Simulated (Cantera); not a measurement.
Feed: 1 mol HF, 0.47 mol SO2, 2 mol O2, held at 723.15 K and 42000 Torr.

Cantera equilibrium calculation (NASA polynomials, part measured and part estimated; ideal gas, pure solids and liquids). The ideal-gas law is rough above about 30 bar. The numbers say what is thermodynamically allowed, not how fast it happens.

```tsv
species	before	after
O2	0.609	0.548
HF	0.216	0.307
SO3	0.0465	0.133
HSO3F	0.0846	6.13e-5
SO2	4.79e-5	0.0108
SO2F2	0.0216	0.000520
H2O	0.0122	0.000520
H2SO4	0.00939	2.05e-7
H2F2	0.000402	1.44e-7
```
Gas species are given as mole fractions.

### Question
What was changed between the two runs?
(A) temperature from 723.15 K to 2873 K
(B) O2 from 2 to 9.6 mol
(C) temperature from 723.15 K to 3275 K
(D) pressure from 42000 Torr to 7.50 Torr

### Answer
D, pressure from 42000 Torr to 7.50 Torr
